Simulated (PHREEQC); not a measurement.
**Nickel, zinc or cadmium bath: an equilibrium model**

Dissolve 12 mmol/kgw ZnSO4, 5.4 mmol/kgw NaCl and 1 mmol/kgw FeSO4 at 10 °C. Closed to the air; pH follows from the charge balance.

Model: ion-association model, wateq4f.dat, run in PHREEQC.

Give the saturation index SI = log(IAP/K) of Zincite(c) (ZnO), Melanterite (FeSO4:7H2O), Goslarite (ZnSO4:7H2O), Mirabilite (Na2SO4:10H2O), before anything precipitates. Which could form?

Zincite(c) -2.57; Melanterite -3.37; Goslarite -2.67; Mirabilite -5.23. All of them are undersaturated. (pH 5.90.)

Constants without temperature data keep their 25 °C values here.

A positive SI says that a solid can form, not how fast.
